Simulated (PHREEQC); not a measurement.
Part of a PHREEQC output (ion-association model, phreeqc.dat) (species under 1e-09 mol/kgw left out):

```
Initial solution 1.

-----------------------------Solution composition------------------------------

	Elements           Molality       Moles

	C(4)              3.917e-04   3.917e-04  Equilibrium with CO2(g)
	F                 3.658e-03   3.658e-03
	N(-3)             7.900e-05   7.900e-05

----------------------------Description of solution----------------------------

                                       pH  =   2.902      Charge balance
                                       pe  =   4.000
    Specific Conductance (µS/cm,  20°C)  = 463
                        Density (g/cm³)  =   0.99825
                               Volume (L)  =   1.00184
                        Activity of water  =   1.000
                 Ionic strength (mol/kgw)  =   1.383e-03
                       Mass of water (kg)  =   1.000e+00
                 Total alkalinity (eq/kg)  =  -3.579e-03
                       Total CO2 (mol/kg)  =   3.917e-04
                       Temperature (°C)  =  20.00
                  Electrical balance (eq)  =   7.035e-18
 Percent error, 100*(Cat-|An|)/(Cat+|An|)  =   0.00
                               Iterations  =  17
                                  Total H  = 1.110163e+02
                                  Total O  = 5.550700e+01

----------------------------Distribution of species----------------------------

                                               Log       Log       Log    mole V
   Species          Molality    Activity  Molality  Activity     Gamma  cm³/mol

   H+              1.304e-03   1.254e-03    -2.885    -2.902    -0.017      0.00
   H2O             5.551e+01   9.999e-01     1.744    -0.000     0.000     18.05
C(4)          3.917e-04
   CO2             3.915e-04   3.916e-04    -3.407    -3.407     0.000     34.19
   HCO3-           1.350e-07   1.296e-07    -6.870    -6.887    -0.018     24.28
   (CO2)2          2.375e-09   2.375e-09    -8.624    -8.624     0.000     68.37
F             3.658e-03
   HF              2.264e-03   2.264e-03    -2.645    -2.645     0.000     12.26
   F-              1.372e-03   1.316e-03    -2.863    -2.881    -0.018     -1.38
   HF2-            1.142e-05   1.096e-05    -4.942    -4.960    -0.018     21.81
N(-3)         7.900e-05
   NH4+            7.900e-05   7.575e-05    -4.102    -4.121    -0.018     17.80

------------------------------Saturation indices-------------------------------

  Phase               SI** log IAP   log K(293 K,   1 atm)

  CO2(g)           -2.00     -3.41   -1.41  CO2	 Pressure   0.0 atm, phi 1.000
  H2(g)           -13.84    -16.93   -3.09  H2
  H2O(g)           -1.63     -0.00    1.63  H2O
  NH3(g)          -12.52    -10.62    1.90  NH3
  O2(g)           -57.30    -60.16   -2.85  O2

**For a gas, SI = log10(fugacity). Fugacity = pressure * phi / 1 atm.
  For ideal gases, phi = 1.
```

**Question.** What share of the F does its main species hold, and what mean charge does dissolved F carry?

**Answer.** HF holds 62 % of the F; over all its species the charge per F is -0.38.

No solid was allowed to form. Complexes and solids missing from the database can't appear. Rows of some solids may be left out of the saturation table. The pe isn't typed and stays at its default of 4, so the indices of metals, sulfur and redox gases mean little.
